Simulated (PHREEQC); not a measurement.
Part of a PHREEQC output (ion-association model, wateq4f.dat) (species under 1e-09 mol/kgw left out):

```
Initial solution 1.

-----------------------------Solution composition------------------------------

	Elements           Molality       Moles

	Br                7.800e-03   7.800e-03
	Ca                3.900e-03   3.900e-03
	K                 1.700e-01   1.700e-01
	N(-3)             2.800e-04   2.800e-04
	P                 1.700e-01   1.700e-01
	S(6)              1.400e-04   1.400e-04

----------------------------Description of solution----------------------------

                                       pH  =   4.390      Charge balance
                                       pe  =   4.000
                        Activity of water  =   0.994
                 Ionic strength (mol/kgw)  =   1.785e-01
                       Mass of water (kg)  =   1.000e+00
                 Total alkalinity (eq/kg)  =  -2.270e-14
                       Temperature (°C)  =  10.00
                  Electrical balance (eq)  =   1.063e-13
 Percent error, 100*(Cat-|An|)/(Cat+|An|)  =   0.00
                               Iterations  =  12
                                  Total H  = 1.113536e+02
                                  Total O  = 5.618678e+01

----------------------------Distribution of species----------------------------

                                               Log       Log       Log    mole V
   Species          Molality    Activity  Molality  Activity     Gamma  cm³/mol

   H+              5.062e-05   4.078e-05    -4.296    -4.390    -0.094      0.00
   H2O             5.551e+01   9.940e-01     1.744    -0.003     0.000     18.02
Br            7.800e-03
   Br-             7.800e-03   5.900e-03    -2.108    -2.229    -0.121     (0)
Ca            3.900e-03
   CaH2PO4+        1.992e-03   1.509e-03    -2.701    -2.821    -0.121     (0)
   Ca+2            1.861e-03   6.326e-04    -2.730    -3.199    -0.469     (0)
   CaHPO4          4.362e-05   4.545e-05    -4.360    -4.342     0.018     (0)
   CaSO4           3.500e-06   3.646e-06    -5.456    -5.438     0.018     (0)
   CaPO4-          2.585e-09   1.958e-09    -8.588    -8.708    -0.121     (0)
K             1.700e-01
   K+              1.699e-01   1.233e-01    -0.770    -0.909    -0.139     (0)
   KHPO4-          5.587e-05   4.232e-05    -4.253    -4.373    -0.121     (0)
   KSO4-           2.907e-05   2.202e-05    -4.537    -4.657    -0.121     (0)
N(-3)         2.800e-04
   NH4+            2.799e-04   2.117e-04    -3.553    -3.674    -0.121     (0)
   NH4SO4-         1.216e-07   9.132e-08    -6.915    -7.039    -0.125     (0)
P             1.700e-01
   H2PO4-          1.668e-01   1.263e-01    -0.778    -0.899    -0.121     (0)
   CaH2PO4+        1.992e-03   1.509e-03    -2.701    -2.821    -0.121     (0)
   H3PO4           6.030e-04   6.283e-04    -3.220    -3.202     0.018     (0)
   HPO4-2          5.542e-04   1.760e-04    -3.256    -3.754    -0.498     (0)
   KHPO4-          5.587e-05   4.232e-05    -4.253    -4.373    -0.121     (0)
   CaHPO4          4.362e-05   4.545e-05    -4.360    -4.342     0.018     (0)
   CaPO4-          2.585e-09   1.958e-09    -8.588    -8.708    -0.121     (0)
S(6)          1.400e-04
   SO4-2           1.072e-04   3.348e-05    -3.970    -4.475    -0.505     (0)
   KSO4-           2.907e-05   2.202e-05    -4.537    -4.657    -0.121     (0)
   CaSO4           3.500e-06   3.646e-06    -5.456    -5.438     0.018     (0)
   HSO4-           1.318e-07   9.777e-08    -6.880    -7.010    -0.130     (0)
   NH4SO4-         1.216e-07   9.132e-08    -6.915    -7.039    -0.125     (0)

------------------------------Saturation indices-------------------------------

  Phase               SI** log IAP   log K(283 K,   1 atm)

  Gypsum           -3.09     -7.68   -4.59  CaSO4:2H2O
  H2(g)           -16.78    -19.86   -3.08  H2
  H2O(g)           -1.92     -0.00    1.92  H2O
  Hydroxyapatite   -7.68     -9.70   -2.02  Ca5(PO4)3OH
  NH3(g)          -11.10     -9.01    2.09  NH3
  O2(g)           -55.00    -57.76   -2.77  O2
  Portlandite     -18.43      5.58   24.00  Ca(OH)2

**For a gas, SI = log10(fugacity). Fugacity = pressure * phi / 1 atm.
  For ideal gases, phi = 1.
```

Task: What share of the S does its main species hold, and what mean charge does dissolved S carry?

Result: SO4-2 holds 77 % of the S; over all its species the charge per S is -1.74.

No solid was allowed to form. H3PO4, which wateq4f.dat lacks, is added to it with the constant of phreeqc.dat. Away from 25 °C the constants follow the database's enthalpies or fits; those with neither stay at their 25 °C values. Rows of some solids may be left out of the saturation table. The pe isn't typed and stays at its default of 4, so the indices of metals, sulfur and redox gases mean little. Solids whose constants lack an enthalpy keep their 25 °C log K in the table.
